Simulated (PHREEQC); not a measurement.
Consider water at 25 °C with 0.05 mol KOH, 4.9e-05 mol K2SiO3 and 0.0012 mol (CH3)4NCl per kg of water. Closed to the air; pH follows from the charge balance.

Model: ion-association model, phreeqc.dat, run in PHREEQC.

Each row changes one thing in this solution. This is a speciation only: nothing precipitates in the calculation.

| case | pH | SI of Sylvite (KCl) |
|---|---|---|
| as made | 12.60 | -5.30 |
| diluted 10-fold with water | (withheld) | -7.19 |
| K2SiO3 from 4.9e-05 to 5.39e-05 mol/kgw | 12.60 | -5.30 |
| K2SiO3 replaced by KCl at the same molality | 12.60 | -5.28 |
| K2SiO3 replaced by K3PO4 at the same molality | 12.60 | -5.30 |
| temperature from 25 to 55 °C | (withheld) | -5.45 |
| diluted 100-fold with water | 10.68 | (withheld) |
| 0.0012 mol/kgw Ca(OH)2 added | 12.62 | -5.31 |

Task: Fill in the missing entries.

Result: 
- diluted 10-fold with water, pH: 11.66
- temperature from 25 to 55 °C, pH: 11.74
- diluted 100-fold with water, SI of Sylvite (KCl): -9.14

Species that the database lacks are ignored. (CH3)4N+ isn't in the database: it is added as a free cation with an ion size of 4 Å. Away from 25 °C the constants follow the database's enthalpies or fits; those with neither stay at their 25 °C values.
